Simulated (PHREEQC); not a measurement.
PHREEQC input (ion-association model, wateq4f.dat):

```
SOLUTION 1
  temp 25
  units mmol/kgw
  pH 7 charge
  F 17
  Na 2
END
```

Output (species under 1e-10 mol/kgw left out):

```
Initial solution 1.

-----------------------------Solution composition------------------------------

	Elements           Molality       Moles

	F                 1.700e-02   1.700e-02
	Na                2.000e-03   2.000e-03

----------------------------Description of solution----------------------------

                                       pH  =   2.678      Charge balance
                                       pe  =   4.000
                        Activity of water  =   1.000
                 Ionic strength (mol/kgw)  =   4.232e-03
                       Mass of water (kg)  =   1.000e+00
                 Total alkalinity (eq/kg)  =  -1.500e-02
                       Temperature (°C)  =  25.00
                  Electrical balance (eq)  =   1.150e-12
 Percent error, 100*(Cat-|An|)/(Cat+|An|)  =   0.00
                               Iterations  =   7
                                  Total H  = 1.110274e+02
                                  Total O  = 5.550622e+01

----------------------------Distribution of species----------------------------

                                               Log       Log       Log    mole V
   Species          Molality    Activity  Molality  Activity     Gamma  cm³/mol

   H+              2.236e-03   2.097e-03    -2.651    -2.678    -0.028      0.00
   H2O             5.551e+01   9.996e-01     1.744    -0.000     0.000     18.07
F             1.700e-02
   HF              1.185e-02   1.186e-02    -1.926    -1.926     0.000     (0)
   F-              4.048e-03   3.770e-03    -2.393    -2.424    -0.031     (0)
   H2F2            3.661e-04   3.665e-04    -3.436    -3.436     0.000     (0)
   HF2-            1.842e-04   1.716e-04    -3.735    -3.766    -0.031     (0)
   NaF             4.035e-06   4.039e-06    -5.394    -5.394     0.000     (0)
Na            2.000e-03
   Na+             1.996e-03   1.862e-03    -2.700    -2.730    -0.030     (0)
   NaF             4.035e-06   4.039e-06    -5.394    -5.394     0.000     (0)

------------------------------Saturation indices-------------------------------

  Phase               SI** log IAP   log K(298 K,   1 atm)

  H2(g)           -13.36    -16.51   -3.15  H2
  H2O(g)           -1.51     -0.00    1.51  H2O
  O2(g)           -56.47    -59.37   -2.89  O2

**For a gas, SI = log10(fugacity). Fugacity = pressure * phi / 1 atm.
  For ideal gases, phi = 1.
```

This is a speciation only: nothing precipitates in the calculation. Rows of some solids may be left out of the saturation table. The pe isn't typed and stays at its default of 4, so the indices of metals, sulfur and redox gases mean little.
